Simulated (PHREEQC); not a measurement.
**Nickel, zinc or cadmium bath: an equilibrium model**

Solution (38 °C): 0.23 mol/kgw ZnCl2, 0.079 mol/kgw NaOH and 0.0019 mol/kgw H2SO4. Closed to the air; pH follows from the charge balance.

All values are PHREEQC results (ion-association model, wateq4f.dat), not measurements.

Task: Give the saturation index SI = log(IAP/K) of Mirabilite (Na2SO4:10H2O), Goslarite (ZnSO4:7H2O), Zincite(c) (ZnO), Halite (NaCl), before anything precipitates. Which could form?

Result: Mirabilite -5.82; Goslarite -3.53; Zincite(c) +4.51; Halite -3.51. Supersaturated: Zincite(c). (pH 8.28.)

Constants without temperature data keep their 25 °C values here.
